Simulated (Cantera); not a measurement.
**Dilute partial oxidation**

An isothermal, constant-pressure homogeneous reactor starts with 3.00 % C2H6, 0.271 % O2, 96.7 % N2, at 1200 K and 1.97 atm.

Cantera simulation using GRI-Mech 3.0 (53 species, 325 reactions); the numbers are that mechanism's predictions, not measurements. GRI-Mech 3.0 stops at C3 and has no aromatics, soot or wall deposition, so with more carbon than oxygen in the feed, carbon stays in small species such as C2H2 where larger ones or solid carbon would form.

```json
[
 {"t (s)": "2.00e-6", "x C2H6": "0.0300", "x O2": "0.00271", "x HCO": "<1e-12", "x O": "<1e-12", "x C2H": "<1e-12"},
 {"t (s)": "1.00e-5", "x C2H6": "0.0300", "x O2": "0.00271", "x HCO": "<1e-12", "x O": "5.48e-12", "x C2H": "<1e-12"},
 {"t (s)": "5.02e-5", "x C2H6": "0.0300", "x O2": "0.00271", "x HCO": "<1e-12", "x O": "9.90e-11", "x C2H": "<1e-12"},
 {"t (s)": "0.000252", "x C2H6": "0.0299", "x O2": "0.00270", "x HCO": "8.94e-11", "x O": "9.26e-10", "x C2H": "<1e-12"},
 {"t (s)": "0.00126", "x C2H6": "0.0280", "x O2": "0.00258", "x HCO": "8.36e-9", "x O": "4.70e-9", "x C2H": "<1e-12"},
 {"t (s)": "0.00632", "x C2H6": "0.0153", "x O2": "0.00144", "x HCO": "7.13e-8", "x O": "1.95e-8", "x C2H": "1.42e-11"},
 {"t (s)": "0.0317", "x C2H6": "0.00162", "x O2": "4.05e-5", "x HCO": "1.62e-9", "x O": "3.82e-10", "x C2H": "1.52e-11"},
 {"t (s)": "0.159", "x C2H6": "0.000228", "x O2": "3.62e-7", "x HCO": "1.55e-11", "x O": "<1e-12", "x C2H": "9.41e-12"},
 {"t (s)": "0.795", "x C2H6": "0.000139", "x O2": "3.28e-12", "x HCO": "9.38e-12", "x O": "<1e-12", "x C2H": "1.15e-11"},
 {"t (s)": "3.98", "x C2H6": "0.000111", "x O2": "<1e-12", "x HCO": "7.43e-12", "x O": "<1e-12", "x C2H": "1.05e-11"},
 {"t (s)": "20.0", "x C2H6": "8.21e-5", "x O2": "<1e-12", "x HCO": "4.46e-12", "x O": "<1e-12", "x C2H": "6.95e-12"},
 {"t (s)": "100", "x C2H6": "4.96e-5", "x O2": "<1e-12", "x HCO": "2.12e-12", "x O": "<1e-12", "x C2H": "3.94e-12"}
]
```
x: mole fraction; the columns are a selection and need not sum to one.

Equilibrium at this temperature and pressure: C2H6 1.52e-5, O2 <1e-12, HCO 1.65e-12, O <1e-12, C2H <1e-12 (gas phase only).
